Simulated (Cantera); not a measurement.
A closed system holds: 1 mol Ti(NMe2)4, 15 mol H2, held at 777 °C and 0.340 bar.

Method: chemical equilibrium by Gibbs-energy minimisation in Cantera with the NASA 1993 tables (ideal gas, pure condensed phases). Candidate condensed phases: C, C6H6, C7H8, C8H18, Ti, TiC, TiN; 93 gas species. The feed counts by its element totals alone. TiN: taken at fixed stoichiometry. Kinetics and transport are ignored.

Base state: H2 0.930, N2 0.0535, CH4 0.0168, NH3 2.99e-5 (mole fractions); condensed: C(graphite) + TiN(s).

What changes in the equilibrium state with this change: temperature from 777 °C to 752 °C?


```tsv
species	before	after
H2	0.930	0.925
N2	0.0535	0.0537
CH4	0.0168	0.0214
NH3	2.99e-5	3.47e-5
C(graphite), mol	7.53	7.40
TiN(s), mol	1.00	1.00
```

What changes in the equilibrium state with this change: temperature from 777 °C to 1852 °C?


```json
[
 {"species": "H2", "before": "0.930", "after": "0.921"},
 {"species": "N2", "before": "0.0535", "after": "0.0657"},
 {"species": "H", "before": "1.34e-8", "after": "0.00598"},
 {"species": "CH4", "before": "0.0168", "after": "8.96e-5"},
 {"species": "C2H2 (acetylene)", "before": "3.84e-9", "after": "0.00154"},
 {"species": "HNC", "before": "5.19e-9", "after": "0.000405"},
 {"species": "C(graphite), mol", "before": "7.53", "after": "6.73"},
 {"species": "TiN(s), mol", "before": "1.00", "after": "0"},
 {"species": "TiC(s), mol", "before": "0", "after": "1.000"}
]
```
TiC: taken at fixed stoichiometry.
